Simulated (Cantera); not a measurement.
Input (Python, Cantera):

```python
import numpy as np
import cantera as ct

gas = ct.Solution("gri30.yaml")
gas.TP = 300, 240000
flame = ct.CounterflowDiffusionFlame(gas, width=0.02)
flame.fuel_inlet.X, flame.fuel_inlet.T = {'C2H4': 1}, 400
flame.oxidizer_inlet.X, flame.oxidizer_inlet.T = {'O2': 0.23, 'N2': 0.77}, 498
flame.set_refine_criteria(ratio=3, slope=0.12, curve=0.24, prune=0.03)
show = ['OH', 'H', 'NO', 'CO', 'C2H2']

rows = []
print(f"{'mdot':>8s}{'a_max':>10s}{'a_mean':>10s}{'Tmax/K':>9s}" + "".join(f"{s:>11s}" for s in show) + "   (peak mole fractions)")
for i, mdot in enumerate([0.6, 0.81, 1.1, 1.5, 2, 2.6, 3.5, 4.7, 6.4, 8.5]):  # kg/m2/s on the oxidiser side
    flame.oxidizer_inlet.mdot, flame.fuel_inlet.mdot = mdot, 1.2 * mdot
    flame.solve(loglevel=0, auto=(i == 0))
    if flame.T.max() < max(400, 498) + 100:
        print(f"{mdot:8.3g}  no burning solution found from the previous one")
        break
    dT = np.abs(np.gradient(flame.T, flame.grid))
    rows.append([flame.strain_rate("max"), flame.strain_rate("mean"), flame.T.max(),
                 *(flame.X[gas.species_index(s)].max() for s in show), max(dT[0], dT[-1]) / dT.max()])
    print(f"{mdot:8.3g}{rows[-1][0]:10.1f}{rows[-1][1]:10.1f}{rows[-1][2]:9.1f}" + "".join(f"{x:11.3e}" for x in rows[-1][3:-1]))
```

It prints:

```
    mdot     a_max    a_mean   Tmax/K         OH          H         NO         CO       C2H2   (peak mole fractions)
     0.6     229.2      35.7   2426.0  9.856e-03  3.805e-03  7.675e-04  1.182e-01  9.197e-02
    0.81     304.0      48.2   2407.8  1.003e-02  4.016e-03  7.073e-04  1.154e-01  9.171e-02
     1.1     405.9      65.4   2388.9  1.016e-02  4.234e-03  6.567e-04  1.126e-01  9.116e-02
     1.5     544.3      89.2   2372.3  1.028e-02  4.481e-03  6.156e-04  1.102e-01  9.055e-02
       2     714.9     118.9   2358.3  1.039e-02  4.731e-03  5.827e-04  1.083e-01  8.994e-02
     2.6     917.0     154.6   2346.6  1.049e-02  4.981e-03  5.558e-04  1.068e-01  8.933e-02
     3.5    1214.8     208.1   2332.7  1.056e-02  5.269e-03  5.252e-04  1.054e-01  8.893e-02
     4.7    1604.5     279.4   2316.2  1.056e-02  5.546e-03  4.907e-04  1.040e-01  8.811e-02
     6.4    2145.2     380.5   2296.4  1.048e-02  5.827e-03  4.505e-04  1.026e-01  8.692e-02
     8.5    2798.2     505.4   2276.8  1.035e-02  6.079e-03  4.111e-04  1.015e-01  8.563e-02
```

Computed with Cantera and GRI-Mech 3.0 (53 species, 325 reactions). GRI-Mech 3.0 was tuned for natural gas; its chemistry of ethylene as a main component is partial and can be far from experiment. GRI-Mech 3.0 has no aromatics or soot, which form on the fuel side of real flames. The maximum strain rate includes the flame's own expansion and is several times the mean.
